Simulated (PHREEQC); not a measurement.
0.02 mol of Quartz (SiO2) reacts with 1 kg of water at 40 °C by the database's rate law, with 0.52 m² per mol, salt factor 1. O2 is buffered at 0.21 atm. No CO2 enters from the air. Precipitation was switched off in this run.

Base run: PHREEQC, ion-association model, phreeqc.dat. Each further column changes one thing. The table gives dissolved Si (mol/kgw).

```csv
time (s),base,surface area ten times larger,temperature from 40 to 55 °C
800000,9.62e-10,9.62e-9,4.67e-9
1270000,1.53e-9,1.53e-8,7.41e-9
2010000,2.42e-9,2.42e-8,1.17e-8
3180000,3.82e-9,3.82e-8,1.86e-8
8000000,9.62e-9,9.62e-8,4.67e-8
1.27e7,1.53e-8,1.53e-7,7.41e-8
2.01e7,2.42e-8,2.41e-7,1.17e-7
3.18e7,3.82e-8,3.82e-7,1.86e-7
5.05e7,6.07e-8,6.06e-7,2.95e-7
8.00e7,9.62e-8,9.59e-7,4.67e-7
2.01e8,2.41e-7,2.40e-6,1.17e-6
3.18e8,3.82e-7,3.78e-6,1.85e-6
5.05e8,6.06e-7,5.96e-6,2.93e-6
8.00e8,9.59e-7,9.35e-6,4.63e-6
```

Away from 25 °C the constants follow the database's enthalpies or fits; those with neither stay at their 25 °C values.
